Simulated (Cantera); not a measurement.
Mixture: C2H4 : O2 : N2 = 1 : 1.67 : 6.27 (molar parts), at 5.00 bar, adiabatic and at constant pressure. Ignition delay is the time to a rise of 400 K.

Detailed kinetics in Cantera: GRI-Mech 3.0 (53 species, 325 reactions). GRI-Mech 3.0 was tuned for natural gas; its chemistry of ethylene as a main component is partial and can be far from experiment. Where the delays flatten at high temperature, the 400 K rule measures the pace of heat release, not the induction time.

What does this change do: pressure from 5.00 bar to 1.01 bar?


| quantity | before | after |
|---|---|---|
| delay at 1250 K | 0.236 ms | 0.199 ms |
| delay at 1400 K | 16.8 µs | 45.9 µs |
| delay at 1550 K | 5.66 µs | 22.3 µs |
| delay at 1700 K | 3.09 µs | 13.6 µs |
| delay at 1850 K | 2.02 µs | 9.28 µs |
| apparent activation energy between 1700 and 1850 K | 74 kJ/mol | 67 kJ/mol |

What does this change do: pressure from 5.00 bar to 0.600 bar?


```
quantity                                               before      after
--------------------------------------------------  ---------  ---------
delay at 1250 K                                      0.236 ms   0.238 ms
delay at 1400 K                                       16.8 µs    71.3 µs
delay at 1550 K                                       5.66 µs    36.5 µs
delay at 1700 K                                       3.09 µs    22.6 µs
delay at 1850 K                                       2.02 µs    15.5 µs
apparent activation energy between 1700 and 1850 K  74 kJ/mol  66 kJ/mol
```
